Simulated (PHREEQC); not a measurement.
Synthetic water in mmol/kgw, 75 °C, pH 6.14, pe 10.1: Na 0.00185; K 1.56e-05; Ca 0.000474; Mg 0.000556; Cl 0.000729; S(6) 0.000607; Alkalinity (meq/kgw) 0.00194; Cu(2) 9.01e-05.

Valence states are taken as typed.

The numbers come from PHREEQC with the ion-association model, wateq4f.dat.

Give the saturation index SI = log(IAP/K) of Malachite (Cu2(OH)2CO3), Cu(OH)2 (Cu(OH)2), before anything precipitates. Which could form?

Malachite -4.42; Cu(OH)2 -1.83. All of them are undersaturated. (pH 6.14.)

Constants without temperature data keep their 25 °C values here.
